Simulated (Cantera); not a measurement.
An adiabatic, constant-volume homogeneous reactor starts with CH4 : O2 : N2 = 1 : 1.33 : 9.2 (molar parts), equivalence ratio 1.5, at 1225 K and 1300000 Pa. Integrator tolerance rtol = 1e-08.

Computed with Cantera and GRI-Mech 3.0 (53 species, 325 reactions). The pressure lies above the range GRI-Mech 3.0 was tuned for (to about 10 atm).

Q: What does this change do: pressure from 1300000 Pa to 100000 Pa?

A: 
| quantity | before | after |
|---|---|---|
| time of steepest temperature rise | 5.43 ms | 69.3 ms |
| temperature at 2.00 s | 2475 K | 2448 K |
| equilibrium temperature | 2475 K | 2448 K |
| x(CH4) at 2.00 s | 1.81e-10 (gas-phase equilibrium 2.02e-10) | 1.15e-12 (gas-phase equilibrium 1.31e-12) |
| x(O2) at 2.00 s | 5.21e-6 (gas-phase equilibrium 5.21e-6) | 5.13e-5 (gas-phase equilibrium 5.13e-5) |
| x(C2H2) at 2.00 s | <1e-12 (gas-phase equilibrium <1e-12) | <1e-12 (gas-phase equilibrium <1e-12) |
| x(CH3) at 2.00 s | 6.26e-11 (gas-phase equilibrium 6.98e-11) | 1.29e-12 (gas-phase equilibrium 1.46e-12) |
| x(H2O2) at 2.00 s | 9.10e-9 (gas-phase equilibrium 9.10e-9) | 7.33e-9 (gas-phase equilibrium 7.33e-9) |
| x(CH2O) at 2.00 s | 3.32e-8 (gas-phase equilibrium 3.32e-8) | 2.51e-9 (gas-phase equilibrium 2.51e-9) |

Q: What does this change do: initial temperature 1225 to 1650 K?

A: 
```csv
quantity,before,after
time of steepest temperature rise,5.43 ms,75.2 µs
temperature at 2.00 s,2475 K,2822 K
equilibrium temperature,2475 K,2822 K
x(CH4) at 2.00 s,1.81e-10 (gas-phase equilibrium 2.02e-10),3.53e-11 (gas-phase equilibrium 3.99e-11)
x(O2) at 2.00 s,5.21e-6 (gas-phase equilibrium 5.21e-6),0.000127 (gas-phase equilibrium 0.000127)
x(C2H2) at 2.00 s,<1e-12 (gas-phase equilibrium <1e-12),<1e-12 (gas-phase equilibrium <1e-12)
x(CH3) at 2.00 s,6.26e-11 (gas-phase equilibrium 6.98e-11),4.85e-11 (gas-phase equilibrium 5.47e-11)
x(H2O2) at 2.00 s,9.10e-9 (gas-phase equilibrium 9.10e-9),7.95e-8 (gas-phase equilibrium 7.95e-8)
x(CH2O) at 2.00 s,3.32e-8 (gas-phase equilibrium 3.32e-8),2.84e-8 (gas-phase equilibrium 2.84e-8)
```
